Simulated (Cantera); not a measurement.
Predominance diagram of Mg at 577 °C against the partial pressures of O2 and Cl2 (log10, bar). Cantera with NASA thermochemical tables; ideal gases at 1 bar, condensed phases pure. Candidates: Mg(s), MgCl2(s), MgO(s). Only these pure phases compete in this equilibrium. Not in the tables: oxide halides.

```
log p(Cl2) \ log p(O2)
        columns: -31, -29.2, -27.4, -25.7, -23.9, -22.1, -20.3, -18.6, -16.8, -15, -13.2, -11.4, -9.7, -7.9, -6.1, -4.3, -2.6, -0.8, 1
      0  A A A A A A A A A A A A A A A A A A B
   -2.9  A A A A A A A A A A A A A A B B B B B
   -5.8  A A A A A A A A A A A B B B B B B B B
   -8.7  A A A A A A A A B B B B B B B B B B B
  -11.6  A A A A A B B B B B B B B B B B B B B
  -14.5  A B B B B B B B B B B B B B B B B B B
  -17.4  B B B B B B B B B B B B B B B B B B B
  -20.3  B B B B B B B B B B B B B B B B B B B
  -23.2  B B B B B B B B B B B B B B B B B B B
  -26.1  B B B B B B B B B B B B B B B B B B B
    -29  B B B B B B B B B B B B B B B B B B B
```

A: MgCl2(s); B: MgO(s).
